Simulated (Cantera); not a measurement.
A Cantera script and what it prints.

```python
import numpy as np
import cantera as ct

gas_names = """
    CCL4 C3H8 CHCL3
""".split()
cond_names = """
    FeCL3(s) FeCL3(L) FeCL2(s) FeCL2(L)
""".split()


def load(file, names, dense=False):
    # The tables refer to 1 bar. Condensed volumes are neglected.
    table = {s.name: s for s in ct.Species.list_from_file(file)}
    out = []
    for n in names:
        d = dict(table[n].input_data)
        d["thermo"] = dict(d["thermo"], **{"reference-pressure": 1e5})
        if dense:
            d["equation-of-state"] = {"model": "constant-volume", "density": "1e6 g/cm^3"}
        out.append(ct.Species.from_dict(d))
    return out


species = {s.name: s for s in load("nasa_gas.yaml", gas_names) + load("nasa_condensed.yaml", cond_names)}
# Each term lists the table entries of one substance; the one whose range holds T is used.
reactions = {
    '5 CCl4(g) + C3H8(g) + 4 FeCl3 = 8 CHCl3(g) + 4 FeCl2':
        [(-5, ['CCL4']), (-1, ['C3H8']), (-4, ['FeCL3(s)', 'FeCL3(L)']), (8, ['CHCL3']), (4, ['FeCL2(s)', 'FeCL2(L)'])],
}


def pick(names, T):
    return next(species[n] for n in names if species[n].thermo.min_temp <= T <= species[n].thermo.max_temp)


results = []
for label, terms in reactions.items():
    print(label)
    print("     T/K   dH/kJ  dS/(J/K)   dG/kJ   log10 K")
    for T in [600, 700, 800, 900, 1000]:
        used = [(nu, pick(names, T)) for nu, names in terms]
        dH = sum(nu * s.thermo.h(T) for nu, s in used) / 1e6
        dS = sum(nu * s.thermo.s(T) for nu, s in used) / 1e3
        dG = dH - T * dS / 1e3
        logK = -dG * 1e6 / (ct.gas_constant * T * np.log(10))
        results.append((label, T, dH, dS, dG, logK, [s.name for _, s in used]))
        print(f"{T:8g} {dH:8.1f} {dS:8.1f} {dG:8.1f} {logK:8.2f}")
```

Result:

```
5 CCl4(g) + C3H8(g) + 4 FeCl3 = 8 CHCl3(g) + 4 FeCl2
     T/K   dH/kJ  dS/(J/K)   dG/kJ   log10 K
     600   -207.5     92.4   -263.0    22.89
     700   -221.9     70.2   -271.1    20.23
     800   -235.4     52.2   -277.1    18.10
     900   -248.3     37.0   -281.6    16.34
    1000    -85.5    208.3   -293.8    15.34
```

Cantera with NASA thermochemical tables; ideal gases at 1 bar, condensed phases pure. Condensed species are held in their standard states even where they would react or evaporate.
